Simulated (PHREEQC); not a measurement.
## Polishing slurry liquid: an equilibrium model

Solution (15 °C): 0.051 mol/kgw H2SO4, 6.1e-06 mol/kgw H4SiO4 and 0.087 mol/kgw KH2PO4. Closed to the air; pH follows from the charge balance.

The numbers come from PHREEQC with the ion-association model, wateq4f.dat.

Q: Give the saturation index SI = log(IAP/K) of Quartz (SiO2), Chalcedony (SiO2), SiO2(a) (SiO2), before anything precipitates. Which could form?

A: Quartz -1.06; Chalcedony -1.53; SiO2(a) -2.40. All of them are undersaturated. (pH 1.70.)

H3PO4, which wateq4f.dat lacks, is added to it with the constant of phreeqc.dat.
